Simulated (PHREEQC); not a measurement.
Part of a PHREEQC output (ion-association model, phreeqc.dat) (species under 1e-09 mol/kgw left out):

```
Initial solution 1.

-----------------------------Solution composition------------------------------

	Elements           Molality       Moles

	Ba                2.004e-05   2.004e-05
	Ca                1.970e-03   1.970e-03
	Cl                2.698e-03   2.698e-03
	K                 7.574e-04   7.574e-04
	Mg                1.696e-03   1.696e-03
	Na                5.571e-04   5.571e-04
	S(6)              3.427e-03   3.427e-03

----------------------------Description of solution----------------------------

                                       pH  =   3.270
                                       pe  =   9.000
    Specific Conductance (µS/cm,  20°C)  = 1000
                        Density (g/cm³)  =   0.99875
                               Volume (L)  =   1.00184
                        Activity of water  =   1.000
                 Ionic strength (mol/kgw)  =   1.387e-02
                       Mass of water (kg)  =   1.000e+00
                 Total alkalinity (eq/kg)  =  -6.856e-04
                       Temperature (°C)  =  20.00
                  Electrical balance (eq)  =  -1.808e-04
 Percent error, 100*(Cat-|An|)/(Cat+|An|)  =  -1.11
                               Iterations  =   4
                                  Total H  = 1.110131e+02
                                  Total O  = 5.551992e+01

----------------------------Distribution of species----------------------------

                                               Log       Log       Log    mole V
   Species          Molality    Activity  Molality  Activity     Gamma  cm³/mol

   H+              5.946e-04   5.370e-04    -3.226    -3.270    -0.044      0.00
   H2O             5.551e+01   9.998e-01     1.744    -0.000     0.000     18.05
Ba            2.004e-05
   Ba+2            1.308e-05   8.174e-06    -4.883    -5.088    -0.204    -12.79
   BaSO4           6.952e-06   6.975e-06    -5.158    -5.156     0.001     (0)
Ca            1.970e-03
   Ca+2            1.662e-03   1.055e-03    -2.779    -2.977    -0.197    -17.95
   CaSO4           3.065e-04   3.074e-04    -3.514    -3.512     0.001      7.30
   CaHSO4+         1.140e-06   1.013e-06    -5.943    -5.994    -0.051     (0)
Cl            2.698e-03
   Cl-             2.698e-03   2.394e-03    -2.569    -2.621    -0.052     17.98
K             7.574e-04
   K+              7.493e-04   6.643e-04    -3.125    -3.178    -0.052      8.91
   KSO4-           8.147e-06   7.272e-06    -5.089    -5.138    -0.049     34.04
Mg            1.696e-03
   Mg+2            1.386e-03   8.872e-04    -2.858    -3.052    -0.194    -21.39
   MgSO4           3.096e-04   3.106e-04    -3.509    -3.508     0.001      5.63
Na            5.571e-04
   Na+             5.525e-04   4.921e-04    -3.258    -3.308    -0.050     -1.64
   NaSO4-          4.554e-06   4.066e-06    -5.342    -5.391    -0.049     14.60
S(6)          3.427e-03
   SO4-2           2.700e-03   1.703e-03    -2.569    -2.769    -0.200     14.11
   MgSO4           3.096e-04   3.106e-04    -3.509    -3.508     0.001      5.63
   CaSO4           3.065e-04   3.074e-04    -3.514    -3.512     0.001      7.30
   HSO4-           8.988e-05   7.989e-05    -4.046    -4.098    -0.051     39.98
   KSO4-           8.147e-06   7.272e-06    -5.089    -5.138    -0.049     34.04
   BaSO4           6.952e-06   6.975e-06    -5.158    -5.156     0.001     (0)
   NaSO4-          4.554e-06   4.066e-06    -5.342    -5.391    -0.049     14.60
   CaHSO4+         1.140e-06   1.013e-06    -5.943    -5.994    -0.051     (0)

------------------------------Saturation indices-------------------------------

  Phase               SI** log IAP   log K(293 K,   1 atm)

  Barite            2.04     -7.86   -9.89  BaSO4
  Gypsum           -1.16     -5.75   -4.58  CaSO4:2H2O
  H2(g)           -24.58    -27.67   -3.09  H2
  H2O(g)           -1.63     -0.00    1.63  H2O
  Halite           -7.49     -5.93    1.57  NaCl
  O2(g)           -35.83    -38.69   -2.85  O2
  Sylvite          -6.67     -5.80    0.87  KCl

**For a gas, SI = log10(fugacity). Fugacity = pressure * phi / 1 atm.
  For ideal gases, phi = 1.
```

Task: What share of the Ca does its main species hold, and what mean charge does dissolved Ca carry?

Result: Ca+2 holds 84 % of the Ca; over all its species the charge per Ca is 1.69.

Precipitation was switched off in this run. Examples of supersaturated solids here: Barite. Others may be too. Complexes and solids missing from the database can't appear. Rows of some solids may be left out of the saturation table.
